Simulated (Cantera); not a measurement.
Input (Python, Cantera):

```python
import numpy as np
import cantera as ct

gas = ct.Solution("gri30.yaml")
gas.TPX = 1575, 210000, {'C2H6': 0.0094, 'O2': 0.029, 'N2': 1}
reactor = ct.IdealGasConstPressureReactor(gas, energy="off", clone=False)
net = ct.ReactorNet([reactor])
net.rtol, net.atol = 1e-08, 1e-18
show = ['C2H6', 'O2', 'N2O', 'CH2CO', 'O']
times = np.geomspace(5e-05, 2, 13)

steps = ct.SolutionArray(gas, extra=["t"])
rows = []
print(f"{'t/s':>10s}{'T/K':>9s}{'P/Pa':>11s}" + "".join(f"{s:>11s}" for s in show))
for t in times:
    while net.time < t:
        t_next = net.step()
        steps.append(gas.state, t=t_next)
    rows.append([np.interp(t, steps.t, y) for y in (steps.T, steps.P, *steps(*show).X.T)])
    print(f"{t:10.3e}{rows[-1][0]:9.1f}{rows[-1][1]:11.4g}" + "".join(f"{x:11.3e}" for x in rows[-1][2:]))
rate = np.gradient(steps.T, steps.t)
print("integrator steps:", len(steps.t))
if steps.T.max() > steps.T[0] + 200:
    print(f"time of steepest temperature rise: {steps.t[rate.argmax()]:.4e} s")
gas.TPX = 1575, 210000, {'C2H6': 0.0094, 'O2': 0.029, 'N2': 1}
gas.equilibrate("TP")
print(f"equilibrium (TP): T = {gas.T:.1f} K  " + "  ".join(f"{s} {gas[s].X[0]:.3e}" for s in show))
```

Output:

```
       t/s      T/K       P/Pa       C2H6         O2        N2O      CH2CO          O
 5.000e-05   1575.0    2.1e+05  1.801e-03  2.407e-02  7.256e-09  3.955e-04  3.142e-05
 1.209e-04   1575.0    2.1e+05  1.210e-10  5.833e-03  9.473e-08  1.455e-07  1.225e-03
 2.924e-04   1575.0    2.1e+05  8.890e-25  2.117e-03  9.959e-08  2.324e-16  6.879e-04
 7.071e-04   1575.0    2.1e+05  3.117e-25  6.799e-04  5.962e-08  1.307e-16  1.808e-04
 1.710e-03   1575.0    2.1e+05  1.210e-25  1.452e-04  2.834e-08  8.494e-17  3.362e-05
 4.135e-03   1575.0    2.1e+05  5.897e-26  2.067e-05  1.105e-08  5.375e-17  4.502e-06
 1.000e-02   1575.0    2.1e+05  3.093e-26  2.604e-06  5.797e-09  3.007e-17  5.436e-07
 2.418e-02   1575.0    2.1e+05  1.478e-26  3.387e-07  5.800e-09  1.464e-17  6.780e-08
 5.848e-02   1575.0    2.1e+05  6.037e-27  4.694e-08  5.675e-09  5.818e-18  9.091e-09
 1.414e-01   1575.0    2.1e+05  2.313e-27  7.433e-09  3.890e-09  2.153e-18  1.474e-09
 3.420e-01   1575.0    2.1e+05  1.112e-27  1.763e-09  2.429e-09  1.258e-18  4.060e-10
 8.270e-01   1575.0    2.1e+05  1.032e-27  1.044e-09  1.899e-09  1.477e-18  2.687e-10
 2.000e+00   1575.0    2.1e+05  2.019e-27  9.657e-10  1.537e-09  2.410e-18  2.498e-10
integrator steps: 2619
equilibrium (TP): T = 1575.0 K  C2H6 2.013e-27  O2 8.306e-10  N2O 1.157e-11  CH2CO 1.916e-18  O 2.143e-10
```

Computed with Cantera and GRI-Mech 3.0 (53 species, 325 reactions). The temperature is held fixed by assumption; the heat of reaction is taken as removed at once.
